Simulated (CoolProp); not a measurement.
The fluid at 266.59 K and 3.63 MPa flows at 2.1 m/s in a round tube of 50 mm bore and 0.25 µm roughness, fully developed (64/Re and Nu = 3.66 if laminar; Colebrook and Gnielinski if turbulent). The same conditions are run with several fluids, on thermodynamics alone (safety and materials aside).

Values from CoolProp's reference Helmholtz-energy equation of state of each fluid (CHF3 (R23): Penoncello 2003; ethane: Bücker 2006; ethanol: Schroeder 2014; R22: Kamei 1995; propylene: Lemmon 2013).

```
fluid       Reynolds number  Darcy friction factor  pressure drop (Pa/m)  heat-transfer coefficient (W/(m² K))  mass flow (kg/h)
----------  ---------------  ---------------------  --------------------  ------------------------------------  ----------------
CHF3 (R23)          1070000                 0.0116                   [?]                                  4180             16400
ethane                  [?]                    [?]                   235                                  3340              6280
ethanol               39800                    [?]                   791                                  1580             12100
R22                  713000                 0.0124                   721                                  3620             19500
propylene            443000                 0.0135                   335                                  3300              8340
```

**Question.** Fill in the missing entries.

**Answer.** 
- CHF3 (R23), pressure drop (Pa/m): 566
- ethane, Reynolds number: 665000
- ethane, Darcy friction factor: 0.0126
- ethanol, Darcy friction factor: 0.0220

Transport values come from each fluid's own correlations; those of R22, propylene are estimates that may be off by 10 % or more.
